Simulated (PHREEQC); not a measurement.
A made-up water analysis in mg/L, 74 °C, pH 2.21, pe 12.4:

```csv
constituent,mg/L
Na,55.4
K,0.349
Ca,64.9
Mg,28.8
Cl,28.1
S(6) as SO4,927
Cu(2),5.61
Ba,0.248
Zn,11
```

Na is adjusted to close the charge balance.
Valence states are taken as typed.

Model: ion-association model, phreeqc.dat, run in PHREEQC.

No solid was allowed to form.

**Question.** Order these Cu species by the share of Cu that they hold, largest first: CuSO4, CuCl+, Cu+2.

**Answer.** Cu+2 (75 %), CuSO4 (24 %), CuCl+ (0.72 %)

The pH is 2.21 and the ionic strength 0.0189 mol/kgw. The solution is supersaturated, for example in Barite, so a real one may precipitate; this is no full list. Away from 25 °C the constants follow the database's enthalpies or fits; those with neither stay at their 25 °C values.
